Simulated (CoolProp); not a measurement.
A single-stage vapour-compression cycle with the fluid: evaporating at 256.15 K (dew point), condensing at 323.15 K (bubble point), superheat 5 K, subcooling 0 K, compressor efficiency 0.85, no pressure losses. The same conditions are run with several fluids, on thermodynamics alone (safety and materials aside).

Values from CoolProp's reference Helmholtz-energy equation of state of each fluid (c-C4F8 (RC318): Platzer 1990; isobutene: Lemmon 2005; n-pentane: Thol 2019; R1234ze(E): Thol 2016; carbonyl sulfide: Lemmon 2006; R1336mzz(Z): McLinden 2020). The equations of Platzer and Polt are older, rougher fits.

```tsv
fluid	cooling COP	pressure ratio	discharge temperature (K)	refrigerating effect (kJ/kg)	volumetric capacity (kJ/m³)
c-C4F8 (RC318)	1.78	10.3	323.2	50.9	303
isobutene	2.39	9.07	337.4	251	451
n-pentane	2.43	15.0	327.8	251	89.3
R1234ze(E)	2.16	9.04	332.7	107	646
carbonyl sulfide	2.36	6.00	395.7	198	2220
R1336mzz(Z)	2.31	17.6	323.8	110	84.9
```

The compression ends wet for: c-C4F8 (RC318).
